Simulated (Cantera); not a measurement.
A perfectly stirred reactor is fed with 12.3 % CH3OH, 18.4 % O2, 69.3 % N2, equivalence ratio 1.0, at 760 Torr; it is adiabatic with a 750 K inlet, and is followed from long to short residence time, starting on the burning branch (τ in s: 0.071, 0.03, 0.012, 0.0052, 0.0022, 0.00091, 0.00038, 0.00016, 6.6e-05, 2.8e-05).

Cantera simulation using GRI-Mech 3.0 (53 species, 325 reactions); the numbers are that mechanism's predictions, not measurements. GRI-Mech 3.0 was tuned for natural gas; its chemistry of methanol as a main component is partial and can be far from experiment.

x: mole fraction; the columns are a selection and need not sum to one.

| τ (s) | T (K) | x CH3OH | x O2 | x CH2CO | x H2O2 | x CH2 | x HO2 |
|---|---|---|---|---|---|---|---|
| 0.071 | 2411 | 5.51e-7 | 0.0115 | 9.50e-11 | 1.35e-7 | 2.19e-8 | 1.94e-6 |
| 0.030 | 2401 | 1.23e-6 | 0.0124 | 2.06e-10 | 1.39e-7 | 4.56e-8 | 2.09e-6 |
| 0.012 | 2377 | 2.73e-6 | 0.0139 | 4.45e-10 | 1.46e-7 | 8.99e-8 | 2.38e-6 |
| 0.0052 | 2337 | 5.37e-6 | 0.0161 | 8.87e-10 | 1.59e-7 | 1.56e-7 | 2.90e-6 |
| 0.0022 | 2277 | 1.04e-5 | 0.0189 | ? | 1.86e-7 | 2.87e-7 | 3.95e-6 |
| 0.00091 | 2203 | 2.05e-5 | 0.0220 | ? | 2.34e-7 | 6.01e-7 | 5.94e-6 |
| 0.00038 | 2128 | 4.20e-5 | 0.0251 | ? | 3.04e-7 | 1.33e-6 | 9.43e-6 |
| 0.00016 | 2058 | 9.30e-5 | 0.0286 | ? | 4.05e-7 | 2.98e-6 | 1.62e-5 |
| 6.6e-5 | 1988 | 0.000242 | 0.0342 | ? | 5.99e-7 | 7.01e-6 | 3.56e-5 |
| 2.8e-5 | 1842 | 0.00126 | 0.0530 | ? | 2.42e-6 | 1.63e-5 | 0.000230 |

Q: What belongs in the gaps?

A: 
- 0.0022, x CH2CO: 1.98e-9
- 0.00091, x CH2CO: 5.39e-9
- 0.00038, x CH2CO: 1.72e-8
- 0.00016, x CH2CO: 6.60e-8
- 6.6e-5, x CH2CO: 3.43e-7
- 2.8e-5, x CH2CO: 4.09e-6
